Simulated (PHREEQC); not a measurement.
Solution (20 °C): 0.0017 mol/kgw HF, 0.00015 mol/kgw NH4F, 0.021 mol/kgw (NH4)2SiF6 and 0.011 mol/kgw H2SO4. Closed to the air; pH follows from the charge balance.

Computed with PHREEQC (ion-association model, phreeqc.dat).

Task: Give the saturation index SI = log(IAP/K) of Quartz (SiO2), SiO2(a) (SiO2), Chalcedony (SiO2), before anything precipitates. Which could form?

Result: Quartz +0.76; SiO2(a) -0.54; Chalcedony +0.31. Supersaturated: Quartz, Chalcedony. (pH 1.84.)

SiF6-2 is the database's only silicon fluoride.
